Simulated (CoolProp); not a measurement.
The fluid at 361.58 K and 0.14 MPa expands adiabatically to 0.0151 MPa with isentropic efficiency 0.9. The same conditions are run with several fluids, on thermodynamics alone (safety and materials aside).

Computed with CoolProp (reference Helmholtz-energy equation of state of each fluid (R365MFC: Lemmon 2016; nitrous oxide: Lemmon 2006; R227EA: Lemmon 2016; C3F8 (R218): Lemmon 2006; R1234ze(E): Thol 2016)).

Question: Rank R365MFC, nitrous oxide, R227EA, C3F8 (R218), R1234ze(E) by work (kJ/kg), highest first.

Answer: nitrous oxide (109), R1234ze(E) (48.0), R365MFC (37.7), R227EA (33.0), C3F8 (R218) (30.0)

```csv
fluid,final temperature (K),final density (kg/m³)
R365MFC,324.1,0.835
nitrous oxide,236.7,0.338
R227EA,322.4,0.961
C3F8 (R218),325.6,1.05
R1234ze(E),308.6,0.673
```
